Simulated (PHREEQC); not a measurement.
Make-up at 58 °C: 0.014 mol/kgw Al2(SO4)3, 0.035 mol/kgw FeCl2 and 0.075 mol/kgw (NH4)2SO4. It is in equilibrium with CO2 at log p = -3.5 (atm). Otherwise closed; pH follows from the charge balance.

Computed with PHREEQC (ion-association model, phreeqc.dat).

Q: Give the saturation index SI = log(IAP/K) of Gibbsite (Al(OH)3), Melanterite (FeSO4:7H2O), before anything precipitates. Which could form?

A: Gibbsite +1.51; Melanterite -2.36. Supersaturated: Gibbsite. (pH 3.87.)

Away from 25 °C the constants follow the database's enthalpies or fits; those with neither stay at their 25 °C values.
